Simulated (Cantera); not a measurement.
**Ignition delay**

Mixture: C2H4 : O2 : N2 = 1 : 5.77 : 15 (molar parts), equivalence ratio 0.52, at 101000 Pa, adiabatic and at constant volume. Ignition delay is the time to a rise of 400 K.

Computed with Cantera and GRI-Mech 3.0 (53 species, 325 reactions). GRI-Mech 3.0 was tuned for natural gas; its chemistry of ethylene as a main component is partial and can be far from experiment.

```
T0 (K)  delay (ms)
------  ----------
1273         0.118
1373        0.0574
1473        0.0347
1573        0.0232
1673        0.0166
1773        0.0123
1873       0.00943
```

The apparent activation energy between 1673 and 1873 K is 73 kJ/mol.
